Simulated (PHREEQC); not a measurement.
Solution (25 °C): 0.0077 mol Na2SiO3 per kg of water. Closed to the air; pH follows from the charge balance.

Computed with PHREEQC (ion-association model, wateq4f.dat).

**Question.** Give the saturation index SI = log(IAP/K) of Quartz (SiO2), SiO2(a) (SiO2), Chalcedony (SiO2), before anything precipitates. Which could form?

**Answer.** Quartz -0.19; SiO2(a) -1.46; Chalcedony -0.62. All of them are undersaturated. (pH 11.81.)

A positive SI says that a solid can form, not how fast.
